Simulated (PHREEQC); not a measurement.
Part of a PHREEQC output (ion-association model, wateq4f.dat) (species under 1e-09 mol/kgw left out):

```
Initial solution 1.

-----------------------------Solution composition------------------------------

	Elements           Molality       Moles

	Cl                2.800e-02   2.800e-02
	Na                5.400e-03   5.400e-03
	S(6)              2.700e-03   2.700e-03
	Sr                1.400e-02   1.400e-02

----------------------------Description of solution----------------------------

                                       pH  =   7.000      Charge balance
                                       pe  =   4.000
                        Activity of water  =   0.999
                 Ionic strength (mol/kgw)  =   4.614e-02
                       Mass of water (kg)  =   1.000e+00
                 Total alkalinity (eq/kg)  =   1.676e-18
                       Temperature (°C)  =  25.00
                  Electrical balance (eq)  =  -2.401e-14
 Percent error, 100*(Cat-|An|)/(Cat+|An|)  =  -0.00
                               Iterations  =   4
                                  Total H  = 1.110124e+02
                                  Total O  = 5.551702e+01

----------------------------Distribution of species----------------------------

                                               Log       Log       Log    mole V
   Species          Molality    Activity  Molality  Activity     Gamma  cm³/mol

   OH-             1.223e-07   9.994e-08    -6.912    -7.000    -0.088     (0)
   H+              1.168e-07   1.001e-07    -6.933    -7.000    -0.067      0.00
   H2O             5.551e+01   9.992e-01     1.744    -0.000     0.000     18.07
Cl            2.800e-02
   Cl-             2.800e-02   2.291e-02    -1.553    -1.640    -0.087     (0)
Na            5.400e-03
   Na+             5.378e-03   4.453e-03    -2.269    -2.351    -0.082     (0)
   NaSO4-          2.151e-05   1.792e-05    -4.667    -4.747    -0.079     (0)
S(6)          2.700e-03
   SO4-2           1.700e-03   8.028e-04    -2.770    -3.095    -0.326     (0)
   SrSO4           9.787e-04   9.891e-04    -3.009    -3.005     0.005     (0)
   NaSO4-          2.151e-05   1.792e-05    -4.667    -4.747    -0.079     (0)
   HSO4-           9.461e-09   7.812e-09    -8.024    -8.107    -0.083     (0)
Sr            1.400e-02
   Sr+2            1.302e-02   6.319e-03    -1.885    -2.199    -0.314     (0)
   SrSO4           9.787e-04   9.891e-04    -3.009    -3.005     0.005     (0)
   SrOH+           3.898e-09   3.235e-09    -8.409    -8.490    -0.081     (0)

------------------------------Saturation indices-------------------------------

  Phase               SI** log IAP   log K(298 K,   1 atm)

  Celestite         1.34     -5.29   -6.63  SrSO4
  H2(g)           -22.00    -25.15   -3.15  H2
  H2O(g)           -1.51     -0.00    1.51  H2O
  Halite           -5.57     -3.99    1.58  NaCl
  Mirabilite       -6.69     -7.80   -1.11  Na2SO4:10H2O
  O2(g)           -39.19    -42.08   -2.89  O2
  Thenardite       -7.62     -7.80   -0.18  Na2SO4

**For a gas, SI = log10(fugacity). Fugacity = pressure * phi / 1 atm.
  For ideal gases, phi = 1.
```

Problem. What share of the Sr does its main species hold, and what mean charge does dissolved Sr carry?

Solution. Sr+2 holds 93 % of the Sr; over all its species the charge per Sr is 1.86.

Precipitation was switched off in this run. Examples of supersaturated solids here: Celestite. Others may be too. Complexes and solids missing from the database can't appear. Rows of some solids may be left out of the saturation table. The pe isn't typed and stays at its default of 4, so the indices of metals, sulfur and redox gases mean little.
